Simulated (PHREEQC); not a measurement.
Part of a PHREEQC output (ion-association model, wateq4f.dat) (species under 1e-09 mol/kgw left out):

```
Initial solution 1.

-----------------------------Solution composition------------------------------

	Elements           Molality       Moles

	F                 3.089e-01   3.089e-01
	K                 1.300e-03   1.300e-03
	Si                4.600e-03   4.600e-03

----------------------------Description of solution----------------------------

                                       pH  =   1.777      Charge balance
                                       pe  =   4.000
                        Activity of water  =   0.996
                 Ionic strength (mol/kgw)  =   2.485e-02
                       Mass of water (kg)  =   1.000e+00
                 Total alkalinity (eq/kg)  =  -3.076e-01
                       Temperature (°C)  =  25.00
                  Electrical balance (eq)  =  -5.551e-17
 Percent error, 100*(Cat-|An|)/(Cat+|An|)  =  -0.00
                               Iterations  =  27
                                  Total H  = 1.113016e+02
                                  Total O  = 5.550622e+01

----------------------------Distribution of species----------------------------

                                               Log       Log       Log    mole V
   Species          Molality    Activity  Molality  Activity     Gamma  cm³/mol

   H+              1.895e-02   1.670e-02    -1.722    -1.777    -0.055      0.00
   H2O             5.551e+01   9.959e-01     1.744    -0.002     0.000     18.07
F             3.089e-01
   HF              1.493e-01   1.502e-01    -0.826    -0.823     0.002     (0)
   H2F2            5.844e-02   5.878e-02    -1.233    -1.231     0.002     (0)
   F-              7.012e-03   5.995e-03    -2.154    -2.222    -0.068     (0)
   SiF6-2          4.600e-03   2.554e-03    -2.337    -2.593    -0.255     (0)
   HF2-            4.041e-03   3.454e-03    -2.394    -2.462    -0.068     (0)
K             1.300e-03
   K+              1.300e-03   1.112e-03    -2.886    -2.954    -0.068     (0)
Si            4.600e-03
   SiF6-2          4.600e-03   2.554e-03    -2.337    -2.593    -0.255     (0)

------------------------------Saturation indices-------------------------------

  Phase               SI** log IAP   log K(298 K,   1 atm)

  Chalcedony       -8.78    -12.33   -3.55  SiO2
  Cristobalite     -8.75    -12.33   -3.59  SiO2
  H2(g)           -11.55    -14.70   -3.15  H2
  H2O(g)           -1.51     -0.00    1.51  H2O
  O2(g)           -60.08    -62.97   -2.89  O2
  Quartz           -8.35    -12.33   -3.98  SiO2
  Silicagel        -9.32    -12.33   -3.02  SiO2
  SiO2(a)          -9.62    -12.33   -2.71  SiO2

**For a gas, SI = log10(fugacity). Fugacity = pressure * phi / 1 atm.
  For ideal gases, phi = 1.
```

Question: What share of the F does its main species hold, and what mean charge does dissolved F carry?

Answer: HF holds 48 % of the F; over all its species the charge per F is -0.07.

Precipitation was switched off in this run. Species that the database lacks are ignored. wateq4f.dat counts part of the HF as a dimer, H2F2, which phreeqc.dat doesn't know; its constant is uncertain. SiF6-2 is the database's only silicon fluoride. Rows of some solids may be left out of the saturation table. The pe isn't typed and stays at its default of 4, so the indices of metals, sulfur and redox gases mean little.
